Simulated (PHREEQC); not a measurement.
PHREEQC input (ion-association model, wateq4f.dat):

```
SOLUTION_SPECIES
  PO4-3 + 3H+ = H3PO4  # constants of phreeqc.dat
    -log_k 21.721
    -delta_h -10.1 kJ
SOLUTION 1
  temp 66
  units mol/kgw
  pH 7 charge
  F 0.052
  P 0.075
  K 0.15029
  Cl 0.00029
END
```

Output (species under 1e-12 mol/kgw left out):

```
Initial solution 1.

-----------------------------Solution composition------------------------------

	Elements           Molality       Moles

	Cl                2.900e-04   2.900e-04
	F                 5.200e-02   5.200e-02
	K                 1.503e-01   1.503e-01
	P                 7.500e-02   7.500e-02

----------------------------Description of solution----------------------------

                                       pH  =   6.325      Charge balance
                                       pe  =   4.000
                        Activity of water  =   0.995
                 Ionic strength (mol/kgw)  =   1.700e-01
                       Mass of water (kg)  =   1.000e+00
                 Total alkalinity (eq/kg)  =   2.300e-02
                       Temperature (°C)  =  66.00
                  Electrical balance (eq)  =  -1.669e-12
 Percent error, 100*(Cat-|An|)/(Cat+|An|)  =  -0.00
                               Iterations  =   7
                                  Total H  = 1.111394e+02
                                  Total O  = 5.580622e+01

----------------------------Distribution of species----------------------------

                                               Log       Log       Log    mole V
   Species          Molality    Activity  Molality  Activity     Gamma  cm³/mol

   H+              5.978e-07   4.732e-07    -6.223    -6.325    -0.102      0.00
   OH-             3.793e-07   2.663e-07    -6.421    -6.575    -0.154     (0)
   H2O             5.551e+01   9.953e-01     1.744    -0.002     0.000     18.38
Cl            2.900e-04
   Cl-             2.900e-04   2.048e-04    -3.538    -3.689    -0.151     (0)
F             5.200e-02
   F-              5.192e-02   3.645e-02    -1.285    -1.438    -0.154     (0)
   HF              5.498e-05   5.718e-05    -4.260    -4.243     0.017     (0)
   HF2-            1.304e-05   9.153e-06    -4.885    -5.038    -0.154     (0)
   H2F2            1.677e-09   1.743e-09    -8.776    -8.759     0.017     (0)
K             1.503e-01
   K+              1.486e-01   1.049e-01    -0.828    -0.979    -0.151     (0)
   KHPO4-          1.706e-03   1.263e-03    -2.768    -2.899    -0.131     (0)
P             7.500e-02
   H2PO4-          5.192e-02   3.845e-02    -1.285    -1.415    -0.131     (0)
   HPO4-2          2.137e-02   6.174e-03    -1.670    -2.209    -0.539     (0)
   KHPO4-          1.706e-03   1.263e-03    -2.768    -2.899    -0.131     (0)
   H3PO4           3.958e-06   4.116e-06    -5.403    -5.386     0.017     (0)
   PO4-3           1.974e-07   1.209e-08    -6.705    -7.918    -1.213     (0)

------------------------------Saturation indices-------------------------------

  Phase               SI** log IAP   log K(339 K,   1 atm)

  H2(g)           -20.65    -23.96   -3.31  H2
  H2O(g)           -0.58     -0.00    0.58  H2O
  O2(g)           -29.76    -32.84   -3.08  O2

**For a gas, SI = log10(fugacity). Fugacity = pressure * phi / 1 atm.
  For ideal gases, phi = 1.
```

This is a speciation only: nothing precipitates in the calculation. Complexes and solids missing from the database can't appear. H3PO4, which wateq4f.dat lacks, is added to it with the constant of phreeqc.dat. Away from 25 °C the constants follow the database's enthalpies or fits; those with neither stay at their 25 °C values. Rows of some solids may be left out of the saturation table. The pe isn't typed and stays at its default of 4, so the indices of metals, sulfur and redox gases mean little. Solids whose constants lack an enthalpy keep their 25 °C log K in the table.
